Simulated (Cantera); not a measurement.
A closed system holds: 1 mol CHF3, 0.56 mol CH4, equilibrated at 1275 K and 7.20 mbar.

Method: chemical equilibrium by Gibbs-energy minimisation in Cantera with the NASA 1993 tables (ideal gas, pure condensed phases). Candidate condensed phases: C, C6H6, C7H8, C8H18; 95 gas species. Rates play no part.

Base state: HF 0.962, H2 0.0385 (mole fractions); condensed: C(graphite).

Problem. What changes in the equilibrium state with this change: CH4 from 0.56 to 1.9 mol?

Solution. 
```json
[
 {"species": "HF", "before": "0.962", "after": "0.517"},
 {"species": "H2", "before": "0.0385", "after": "0.483"},
 {"species": "CH4", "before": "9.87e-8", "after": "1.56e-5"},
 {"species": "C(graphite), mol", "before": "1.56", "after": "2.90"}
]
```
